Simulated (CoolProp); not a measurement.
The fluid at 439.19 K and 6.35 MPa flows at 0.21 m/s in a round tube of 12.7 mm bore and 45 µm roughness, fully developed (64/Re and Nu = 3.66 if laminar; Colebrook and Gnielinski if turbulent). The same conditions are run with several fluids, on thermodynamics alone (safety and materials aside).

Model: reference Helmholtz-energy equation of state of each fluid (p-xylene: Zhou 2012; o-xylene: Zhou 2012; n-dodecane: Lemmon 2004; n-hexane: Thol 2019; R11: Jacobsen 1992), in CoolProp.

**Question.** Rank p-xylene, o-xylene, n-dodecane, n-hexane, R11 by Reynolds number, highest first.

**Answer.** R11 (21500), n-hexane (13200), p-xylene (10000), o-xylene (8800), n-dodecane (5480)

```tsv
fluid	Darcy friction factor	pressure drop (Pa/m)	heat-transfer coefficient (W/(m² K))	mass flow (kg/h)
p-xylene	0.0358	45.8	563	70.5
o-xylene	0.0367	48.3	534	72.7
n-dodecane	0.0403	45.4	417	62.1
n-hexane	0.0342	31.1	624	50.1
R11	0.0320	60.5	538	104
```

Transport values come from each fluid's own correlations; those of R11 are estimates that may be off by 10 % or more.
